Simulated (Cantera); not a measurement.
Mixture: C2H4 : O2 : N2 = 1 : 6.82 : 25.6 (molar parts), equivalence ratio 0.44, at 9.87 atm, adiabatic and at constant volume. Ignition delay is the time to a rise of 400 K.

Detailed kinetics in Cantera: GRI-Mech 3.0 (53 species, 325 reactions). GRI-Mech 3.0 was tuned for natural gas; its chemistry of ethylene as a main component is partial and can be far from experiment.

**Question.** What does this change do: 0.091 parts H2 added?

**Answer.** 
```csv
quantity,before,after
delay at 1000 K,83.7 ms,12.1 ms
delay at 1050 K,32.8 ms,5.35 ms
delay at 1100 K,11.1 ms,2.38 ms
delay at 1150 K,3.30 ms,0.988 ms
delay at 1200 K,0.965 ms,0.378 ms
delay at 1250 K,0.306 ms,0.142 ms
delay at 1300 K,0.105 ms,56.0 µs
apparent activation energy between 1200 and 1300 K,290 kJ/mol,250 kJ/mol
```

**Question.** What does this change do: pressure from 9.87 atm to 22.7 atm?

**Answer.** 
| quantity | before | after |
|---|---|---|
| delay at 1000 K | 83.7 ms | 31.6 ms |
| delay at 1050 K | 32.8 ms | 18.1 ms |
| delay at 1100 K | 11.1 ms | 8.29 ms |
| delay at 1150 K | 3.30 ms | 3.29 ms |
| delay at 1200 K | 0.965 ms | 1.20 ms |
| delay at 1250 K | 0.306 ms | 0.424 ms |
| delay at 1300 K | 0.105 ms | 0.156 ms |
| apparent activation energy between 1200 and 1300 K | 290 kJ/mol | 260 kJ/mol |
The pressure lies above the range GRI-Mech 3.0 was tuned for (to about 10 atm).
